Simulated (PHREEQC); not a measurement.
PHREEQC input (ion-association model, wateq4f.dat):

```
SOLUTION_SPECIES
  PO4-3 + 3H+ = H3PO4  # constants of phreeqc.dat
    -log_k 21.721
    -delta_h -10.1 kJ
SOLUTION 1
  temp 20
  units mmol/kgw
  pH 7 charge
  P 2.8
  Na 2.8
  Si 0.087
END
```

Output (species under 1e-10 mol/kgw left out):

```
Initial solution 1.

-----------------------------Solution composition------------------------------

	Elements           Molality       Moles

	Na                2.800e-03   2.800e-03
	P                 2.800e-03   2.800e-03
	Si                8.700e-05   8.700e-05

----------------------------Description of solution----------------------------

                                       pH  =   4.926      Charge balance
                                       pe  =   4.000
                        Activity of water  =   1.000
                 Ionic strength (mol/kgw)  =   2.829e-03
                       Mass of water (kg)  =   1.000e+00
                 Total alkalinity (eq/kg)  =  -1.820e-15
                       Temperature (°C)  =  20.00
                  Electrical balance (eq)  =   5.751e-15
 Percent error, 100*(Cat-|An|)/(Cat+|An|)  =   0.00
                               Iterations  =   9
                                  Total H  = 1.110184e+02
                                  Total O  = 5.551776e+01

----------------------------Distribution of species----------------------------

                                               Log       Log       Log    mole V
   Species          Molality    Activity  Molality  Activity     Gamma  cm³/mol

   H+              1.252e-05   1.187e-05    -4.902    -4.926    -0.023      0.00
   OH-             6.063e-10   5.719e-10    -9.217    -9.243    -0.025     (0)
   H2O             5.551e+01   9.999e-01     1.744    -0.000     0.000     18.05
Na            2.800e-03
   Na+             2.800e-03   2.644e-03    -2.553    -2.578    -0.025     (0)
   NaHPO4-         7.282e-08   6.881e-08    -7.138    -7.162    -0.025     (0)
P             2.800e-03
   H2PO4-          2.779e-03   2.626e-03    -2.556    -2.581    -0.025     (0)
   HPO4-2          1.677e-05   1.335e-05    -4.776    -4.875    -0.099     (0)
   H3PO4           4.316e-06   4.319e-06    -5.365    -5.365     0.000     (0)
   NaHPO4-         7.282e-08   6.881e-08    -7.138    -7.162    -0.025     (0)
Si            8.700e-05
   H4SiO4          8.700e-05   8.706e-05    -4.060    -4.060     0.000     (0)
   H3SiO4-         9.574e-10   9.035e-10    -9.019    -9.044    -0.025     (0)

------------------------------Saturation indices-------------------------------

  Phase               SI** log IAP   log K(293 K,   1 atm)

  Chalcedony       -0.45     -4.06   -3.61  SiO2
  Cristobalite     -0.40     -4.06   -3.66  SiO2
  H2(g)           -17.85    -20.98   -3.13  H2
  H2O(g)           -1.64     -0.00    1.64  H2O
  O2(g)           -49.21    -52.06   -2.85  O2
  Quartz           -0.00     -4.06   -4.06  SiO2
  Silicagel        -0.99     -4.06   -3.07  SiO2
  SiO2(a)          -1.31     -4.06   -2.75  SiO2

**For a gas, SI = log10(fugacity). Fugacity = pressure * phi / 1 atm.
  For ideal gases, phi = 1.
```

Precipitation was switched off in this run. H3PO4, which wateq4f.dat lacks, is added to it with the constant of phreeqc.dat. Rows of some solids may be left out of the saturation table. The pe isn't typed and stays at its default of 4, so the indices of metals, sulfur and redox gases mean little.
